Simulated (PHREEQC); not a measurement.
Part of a PHREEQC output (ion-association model, wateq4f.dat) (species under 1e-09 mol/kgw left out):

```
Initial solution 1.

-----------------------------Solution composition------------------------------

	Elements           Molality       Moles

	As(5)             9.800e-03   9.800e-03
	F                 1.608e-03   1.608e-03
	N(-3)             1.360e-04   1.360e-04
	Na                1.960e-02   1.960e-02
	Si                6.800e-05   6.800e-05

----------------------------Description of solution----------------------------

                                       pH  =   7.704      Charge balance
                                       pe  =   4.000
                        Activity of water  =   0.999
                 Ionic strength (mol/kgw)  =   2.805e-02
                       Mass of water (kg)  =   1.000e+00
                 Total alkalinity (eq/kg)  =   8.328e-03
                       Temperature (°C)  =  25.00
                  Electrical balance (eq)  =  -8.879e-13
 Percent error, 100*(Cat-|An|)/(Cat+|An|)  =  -0.00
                               Iterations  =   5
                                  Total H  = 1.110245e+02
                                  Total O  = 5.554569e+01

----------------------------Distribution of species----------------------------

                                               Log       Log       Log    mole V
   Species          Molality    Activity  Molality  Activity     Gamma  cm³/mol

   OH-             5.964e-07   5.057e-07    -6.224    -6.296    -0.072     (0)
   H+              2.257e-08   1.978e-08    -7.647    -7.704    -0.057      0.00
   H2O             5.551e+01   9.995e-01     1.744    -0.000     0.000     18.07
As(5)         9.800e-03
   HAsO4-2         8.319e-03   4.412e-03    -2.080    -2.355    -0.275     (0)
   H2AsO4-         1.478e-03   1.262e-03    -2.830    -2.899    -0.069     (0)
   AsO4-3          2.080e-06   4.992e-07    -5.682    -6.302    -0.620     (0)
   H3AsO4          4.948e-09   4.980e-09    -8.306    -8.303     0.003     (0)
F             1.608e-03
   F-              1.595e-03   1.353e-03    -2.797    -2.869    -0.072     (0)
   NaF             1.295e-05   1.304e-05    -4.888    -4.885     0.003     (0)
   HF              3.987e-08   4.013e-08    -7.399    -7.397     0.003     (0)
N(-3)         1.360e-04
   NH4+            1.327e-04   1.133e-04    -3.877    -3.946    -0.069     (0)
   NH3             3.263e-06   3.263e-06    -5.486    -5.486     0.000     (0)
Na            1.960e-02
   Na+             1.959e-02   1.675e-02    -1.708    -1.776    -0.068     (0)
   NaF             1.295e-05   1.304e-05    -4.888    -4.885     0.003     (0)
Si            6.800e-05
   H4SiO4          6.741e-05   6.784e-05    -4.171    -4.168     0.003     (0)
   H3SiO4-         5.941e-07   5.056e-07    -6.226    -6.296    -0.070     (0)

------------------------------Saturation indices-------------------------------

  Phase               SI** log IAP   log K(298 K,   1 atm)

  As2O5(cr)       -24.83    -16.60    8.23  As2O5
  Chalcedony       -0.62     -4.17   -3.55  SiO2
  Cristobalite     -0.58     -4.17   -3.59  SiO2
  H2(g)           -23.41    -26.56   -3.15  H2
  H2O(g)           -1.51     -0.00    1.51  H2O
  NH3(g)           -7.26     -5.49    1.77  NH3
  O2(g)           -36.37    -39.27   -2.89  O2
  Quartz           -0.19     -4.17   -3.98  SiO2
  Silicagel        -1.15     -4.17   -3.02  SiO2
  SiO2(a)          -1.46     -4.17   -2.71  SiO2

**For a gas, SI = log10(fugacity). Fugacity = pressure * phi / 1 atm.
  For ideal gases, phi = 1.
```

### Question
What share of the As does its main species hold, and what mean charge does dissolved As carry?

### Answer
HAsO4-2 holds 85 % of the As; over all its species the charge per As is -1.85.

No solid was allowed to form. SiF6-2 is the database's only silicon fluoride. Rows of some solids may be left out of the saturation table. The pe isn't typed and stays at its default of 4, so the indices of metals, sulfur and redox gases mean little.
